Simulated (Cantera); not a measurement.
What does this Cantera script print?

```python
import numpy as np
import cantera as ct

gas_names = """
    CL NH3 H N2 CL2 H2
""".split()
cond_names = """
    NH4CL(a) NH4CL(b)
""".split()


# ... load() reads the species with a 1 bar reference pressure and builds the phases ...
species = {s.name: s for s in load("nasa_gas.yaml", gas_names) + load("nasa_condensed.yaml", cond_names)}
# Each term lists the table entries of one substance; the one whose range holds T is used.
reactions = {
    'NH4Cl = Cl(g) + NH3(g) + H(g)':
        [(-1, ['NH4CL(a)', 'NH4CL(b)']), (1, ['CL']), (1, ['NH3']), (1, ['H'])],
    'N2(g) + 6 NH4Cl = 8 NH3(g) + 3 Cl2(g)':
        [(-1, ['N2']), (-6, ['NH4CL(a)', 'NH4CL(b)']), (8, ['NH3']), (3, ['CL2'])],
    '2 NH4Cl = N2(g) + 2 Cl(g) + 4 H2(g)':
        [(-2, ['NH4CL(a)', 'NH4CL(b)']), (1, ['N2']), (2, ['CL']), (4, ['H2'])],
}


def pick(names, T):
    return next(species[n] for n in names if species[n].thermo.min_temp <= T <= species[n].thermo.max_temp)


results = []
for label, terms in reactions.items():
    print(label)
    print("     T/K   dH/kJ  dS/(J/K)   dG/kJ   log10 K")
    for T in [375, 400, 425, 450, 475, 500, 525, 550, 575, 600, 625]:
        used = [(nu, pick(names, T)) for nu, names in terms]
        dH = sum(nu * s.thermo.h(T) for nu, s in used) / 1e6
        dS = sum(nu * s.thermo.s(T) for nu, s in used) / 1e3
        dG = dH - T * dS / 1e3
        logK = -dG * 1e6 / (ct.gas_constant * T * np.log(10))
        results.append((label, T, dH, dS, dG, logK, [s.name for _, s in used]))
        print(f"{T:8g} {dH:8.1f} {dS:8.1f} {dG:8.1f} {logK:8.2f}")
```

Output:

```
NH4Cl = Cl(g) + NH3(g) + H(g)
     T/K   dH/kJ  dS/(J/K)   dG/kJ   log10 K
     375    606.9    374.7    466.4   -64.96
     400    606.4    373.4    457.0   -59.68
     425    605.8    372.1    447.7   -55.02
     450    605.2    370.6    438.4   -50.89
     475    601.0    361.4    429.3   -47.21
     500    600.9    361.2    420.3   -43.91
     525    600.7    360.9    411.3   -40.92
     550    600.5    360.5    402.2   -38.20
     575    600.3    360.1    393.2   -35.72
     600    600.0    359.6    384.2   -33.45
     625    599.6    359.0    375.3   -31.36
N2(g) + 6 NH4Cl = 8 NH3(g) + 3 Cl2(g)
     T/K   dH/kJ  dS/(J/K)   dG/kJ   log10 K
     375   1505.3   1406.8    977.7  -136.19
     400   1499.7   1392.4    942.7  -123.11
     425   1493.7   1377.8    908.1  -111.61
     450   1487.2   1363.1    873.9  -101.43
     475   1459.4   1302.4    840.8   -92.46
     500   1456.3   1296.0    808.3   -84.44
     525   1453.0   1289.5    776.0   -77.21
     550   1449.4   1282.9    743.8   -70.64
     575   1445.6   1276.0    711.8   -64.66
     600   1441.5   1269.1    680.0   -59.20
     625   1437.2   1262.0    648.4   -54.19
2 NH4Cl = N2(g) + 2 Cl(g) + 4 H2(g)
     T/K   dH/kJ  dS/(J/K)   dG/kJ   log10 K
     375    872.0    855.8    551.1   -76.76
     400    871.7    855.1    529.7   -69.17
     425    871.3    853.9    508.4   -62.48
     450    870.6    852.4    487.0   -56.53
     475    862.8    835.3    466.0   -51.25
     500    863.1    836.0    445.1   -46.50
     525    863.4    836.4    424.2   -42.21
     550    863.4    836.6    403.3   -38.30
     575    863.4    836.5    382.4   -34.74
     600    863.2    836.2    361.5   -31.47
     625    862.8    835.6    340.6   -28.46
```

Cantera with NASA thermochemical tables; ideal gases at 1 bar, condensed phases pure. Condensed species are held in their standard states even where they would react or evaporate.
